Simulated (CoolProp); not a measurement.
A single-stage vapour-compression cycle with R1234ze(E): evaporating at 314.15 K (dew point), condensing at 372.15 K (bubble point), superheat 5 K, subcooling 0 K, compressor efficiency 0.8, no pressure losses. Each further row changes one setting.

Model: reference Helmholtz-energy equation of state, Thol 2016, in CoolProp.

| case | cooling COP | pressure ratio | discharge temperature (K) | refrigerating effect (kJ/kg) | volumetric capacity (kJ/m³) |
|---|---|---|---|---|---|
| as stated | 2.08 | 3.77 | 381.1 | 62.3 | 2530 |
| evaporating temperature 319.15 K | 2.43 | 3.30 | 381.0 | 65.2 | 3030 |
| condensing temperature 367.15 K | 2.60 | [?] | 375.4 | 72.8 | 2950 |
| subcooling 5 K | [?] | 3.77 | 381.1 | 74.0 | 3000 |
| superheat 15 K | [?] | 3.77 | 388.9 | 72.7 | [?] |
| compressor efficiency 0.7 | 1.82 | 3.77 | 383.6 | 62.3 | 2530 |

Q: Some entries are withheld; supply them.

A: 
- condensing temperature 367.15 K, pressure ratio: 3.41
- subcooling 5 K, cooling COP: 2.46
- superheat 15 K, cooling COP: 2.25
- superheat 15 K, volumetric capacity (kJ/m³): 2790
